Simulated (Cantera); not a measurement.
Feed: 1 mol acetone, 1 mol O2, equilibrated at 1623.15 K and 1.33 mbar.

Method: chemical equilibrium by Gibbs-energy minimisation in Cantera with the NASA 1993 tables (ideal gas, pure condensed phases). Candidate condensed phases: C, C6H6, C7H8, C8H18, H2O; 110 gas species. The feed counts by its element totals alone. Equilibrium is a limit: real reactors are often held back by kinetics, nucleation or transport.

Base state: CO 0.500, H2 0.499, H 0.00134 (mole fractions); condensed: gas only.

### Question
What changes in the equilibrium state with this change: pressure from 1.33 mbar to 3.70 bar?

### Answer
```json
[
 {"species": "CO", "before": "0.500", "after": "0.500"},
 {"species": "H2", "before": "0.499", "after": "0.498"},
 {"species": "CH4", "before": "1.02e-7", "after": "0.00111"},
 {"species": "H", "before": "0.00134", "after": "2.54e-5"},
 {"species": "CO2", "before": "3.92e-7", "after": "0.000277"},
 {"species": "H2O", "before": "1.21e-6", "after": "0.000857"}
]
```

### Question
What changes in the equilibrium state with this change: temperature from 1623.15 K to 1373.15 K?

### Answer
| species | before | after |
|---|---|---|
| CO | 0.500 | 0.500 |
| H2 | 0.499 | 0.500 |
| H | 0.00134 | 6.46e-5 |
